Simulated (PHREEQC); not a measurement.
Part of a PHREEQC output (ion-association model, wateq4f.dat) (species under 1e-09 mol/kgw left out):

```
Initial solution 1.

-----------------------------Solution composition------------------------------

	Elements           Molality       Moles

	Cl                1.072e-02   1.072e-02
	K                 1.200e-04   1.200e-04
	Mn(2)             2.000e-01   2.000e-01
	Ni                5.300e-03   5.300e-03
	S(6)              2.000e-01   2.000e-01

----------------------------Description of solution----------------------------

                                       pH  =   6.296      Charge balance
                                       pe  =   4.000
                        Activity of water  =   0.995
                 Ionic strength (mol/kgw)  =   4.160e-01
                       Mass of water (kg)  =   1.000e+00
                 Total alkalinity (eq/kg)  =   9.009e-17
                       Temperature (°C)  =  25.00
                  Electrical balance (eq)  =   2.412e-12
 Percent error, 100*(Cat-|An|)/(Cat+|An|)  =   0.00
                               Iterations  =   8
                                  Total H  = 1.110124e+02
                                  Total O  = 5.630622e+01

----------------------------Distribution of species----------------------------

                                               Log       Log       Log    mole V
   Species          Molality    Activity  Molality  Activity     Gamma  cm³/mol

   H+              6.558e-07   5.053e-07    -6.183    -6.296    -0.113      0.00
   OH-             3.044e-08   1.970e-08    -7.517    -7.705    -0.189     (0)
   H2O             5.551e+01   9.946e-01     1.744    -0.002     0.000     18.07
Cl            1.072e-02
   Cl-             9.691e-03   6.364e-03    -2.014    -2.196    -0.183     (0)
   MnCl+           1.009e-03   6.986e-04    -2.996    -3.156    -0.160     (0)
   NiCl+           1.549e-05   1.132e-05    -4.810    -4.946    -0.136     (0)
   MnCl2           1.764e-06   1.941e-06    -5.754    -5.712     0.042     (0)
   NiCl2           2.377e-07   2.615e-07    -6.624    -6.582     0.042     (0)
   MnCl3-          4.914e-09   3.402e-09    -8.309    -8.468    -0.160     (0)
K             1.200e-04
   K+              1.047e-04   6.877e-05    -3.980    -4.163    -0.183     (0)
   KSO4-           1.528e-05   1.073e-05    -4.816    -4.969    -0.153     (0)
Mn(2)         2.000e-01
   Mn+2            1.023e-01   2.695e-02    -0.990    -1.569    -0.579     (0)
   MnSO4           9.670e-02   1.064e-01    -1.015    -0.973     0.042     (0)
   MnCl+           1.009e-03   6.986e-04    -2.996    -3.156    -0.160     (0)
   MnOH+           1.969e-06   1.363e-06    -5.706    -5.865    -0.160     (0)
   MnCl2           1.764e-06   1.941e-06    -5.754    -5.712     0.042     (0)
   MnCl3-          4.914e-09   3.402e-09    -8.309    -8.468    -0.160     (0)
Ni            5.300e-03
   NiSO4           2.786e-03   3.066e-03    -2.555    -2.513     0.042     (0)
   Ni+2            2.485e-03   7.081e-04    -2.605    -3.150    -0.545     (0)
   NiCl+           1.549e-05   1.132e-05    -4.810    -4.946    -0.136     (0)
   Ni(SO4)2-2      1.283e-05   3.656e-06    -4.892    -5.437    -0.545     (0)
   NiOH+           2.633e-07   1.924e-07    -6.580    -6.716    -0.136     (0)
   NiCl2           2.377e-07   2.615e-07    -6.624    -6.582     0.042     (0)
S(6)          2.000e-01
   SO4-2           1.005e-01   2.221e-02    -0.998    -1.654    -0.656     (0)
   MnSO4           9.670e-02   1.064e-01    -1.015    -0.973     0.042     (0)
   NiSO4           2.786e-03   3.066e-03    -2.555    -2.513     0.042     (0)
   KSO4-           1.528e-05   1.073e-05    -4.816    -4.969    -0.153     (0)
   Ni(SO4)2-2      1.283e-05   3.656e-06    -4.892    -5.437    -0.545     (0)
   HSO4-           1.608e-06   1.091e-06    -5.794    -5.962    -0.168     (0)

------------------------------Saturation indices-------------------------------

  Phase               SI** log IAP   log K(298 K,   1 atm)

  Birnessite      -11.99     31.61   43.60  MnO2
  Bunsenite        -3.01      9.44   12.45  NiO
  H2(g)           -20.59    -23.74   -3.15  H2
  H2O(g)           -1.51     -0.00    1.51  H2O
  Hausmannite      -7.38     53.65   61.03  Mn3O4
  Manganite        -4.02     21.32   25.34  MnOOH
  MnCl2:4H2O       -8.68     -5.97    2.71  MnCl2:4H2O
  MnSO4            -5.89     -3.22    2.67  MnSO4
  Morenosite       -2.46     -4.82   -2.36  NiSO4:7H2O
  Ni(OH)2          -1.36      9.44   10.80  Ni(OH)2
  Ni4(OH)6SO4      -8.49     23.51   32.00  Ni4(OH)6SO4
  Nsutite         -10.95     31.61   42.56  MnO2
  O2(g)           -42.01    -44.90   -2.89  O2
  Pyrochroite      -4.18     11.02   15.20  Mn(OH)2
  Pyrolusite       -9.77     31.61   41.38  MnO2
  Retgersite       -2.78     -4.82   -2.04  NiSO4:6H2O

**For a gas, SI = log10(fugacity). Fugacity = pressure * phi / 1 atm.
  For ideal gases, phi = 1.
```

### Question
What share of the Mn does its main species hold, and what mean charge does dissolved Mn carry?

### Answer
Mn+2 holds 51 % of the Mn; over all its species the charge per Mn is 1.03.

No solid was allowed to form. Rows of some solids may be left out of the saturation table. The pe isn't typed and stays at its default of 4, so the indices of metals, sulfur and redox gases mean little.
